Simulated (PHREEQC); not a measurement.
PHREEQC input (ion-association model, phreeqc.dat):

```
SOLUTION 1
  temp 25
  units mmol/kgw
  pH 7 charge
  S(6) 14
  Zn 14
  Cl 2.082
  Na 0.082
END
```

Output (species under 1e-08 mol/kgw left out):

```
Initial solution 1.

-----------------------------Solution composition------------------------------

	Elements           Molality       Moles

	Cl                2.082e-03   2.082e-03
	Na                8.200e-05   8.200e-05
	S(6)              1.400e-02   1.400e-02
	Zn                1.400e-02   1.400e-02

----------------------------Description of solution----------------------------

                                       pH  =   2.914      Charge balance
                                       pe  =   4.000
    Specific Conductance (µS/cm,  25°C)  = 2421
                        Density (g/cm³)  =   0.99932
                               Volume (L)  =   1.00302
                        Activity of water  =   1.000
                 Ionic strength (mol/kgw)  =   3.780e-02
                       Mass of water (kg)  =   1.000e+00
                 Total alkalinity (eq/kg)  =  -2.000e-03
                       Temperature (°C)  =  25.00
                  Electrical balance (eq)  =   1.251e-13
 Percent error, 100*(Cat-|An|)/(Cat+|An|)  =   0.00
                               Iterations  =   8
                                  Total H  = 1.110144e+02
                                  Total O  = 5.556222e+01

----------------------------Distribution of species----------------------------

                                               Log       Log       Log    mole V
   Species          Molality    Activity  Molality  Activity     Gamma  cm³/mol

   H+              1.411e-03   1.220e-03    -2.851    -2.914    -0.063      0.00
   H2O             5.551e+01   9.995e-01     1.744    -0.000     0.000     18.07
Cl            2.082e-03
   Cl-             2.056e-03   1.711e-03    -2.687    -2.767    -0.080     18.23
   ZnCl+           2.546e-05   2.123e-05    -4.594    -4.673    -0.079    -13.92
   ZnCl2           3.771e-08   3.804e-08    -7.424    -7.420     0.004    102.03
Na            8.200e-05
   Na+             8.033e-05   6.750e-05    -4.095    -4.171    -0.076     -1.25
   NaSO4-          1.667e-06   1.407e-06    -5.778    -5.852    -0.074     15.18
S(6)          1.400e-02
   SO4-2           8.336e-03   4.158e-03    -2.079    -2.381    -0.302     15.13
   ZnSO4           4.454e-03   4.493e-03    -2.351    -2.347     0.004     21.71
   HSO4-           5.893e-04   4.933e-04    -3.230    -3.307    -0.077     40.43
   Zn(SO4)2-2      3.093e-04   1.518e-04    -3.510    -3.819    -0.309    -12.25
   NaSO4-          1.667e-06   1.407e-06    -5.778    -5.852    -0.074     15.18
Zn            1.400e-02
   Zn+2            9.211e-03   4.610e-03    -2.036    -2.336    -0.301    -24.92
   ZnSO4           4.454e-03   4.493e-03    -2.351    -2.347     0.004     21.71
   Zn(SO4)2-2      3.093e-04   1.518e-04    -3.510    -3.819    -0.309    -12.25
   ZnCl+           2.546e-05   2.123e-05    -4.594    -4.673    -0.079    -13.92
   ZnCl2           3.771e-08   3.804e-08    -7.424    -7.420     0.004    102.03

------------------------------Saturation indices-------------------------------

  Phase               SI** log IAP   log K(298 K,   1 atm)

  H2(g)           -13.88    -16.98   -3.10  H2
  H2O(g)           -1.50     -0.00    1.50  H2O
  Halite           -8.51     -6.94    1.57  NaCl
  O2(g)           -55.53    -58.43   -2.89  O2
  Zn(OH)2(e)       -8.01      3.49   11.50  Zn(OH)2

**For a gas, SI = log10(fugacity). Fugacity = pressure * phi / 1 atm.
  For ideal gases, phi = 1.
```

No solid was allowed to form. Rows of some solids may be left out of the saturation table. The pe isn't typed and stays at its default of 4, so the indices of metals, sulfur and redox gases mean little.
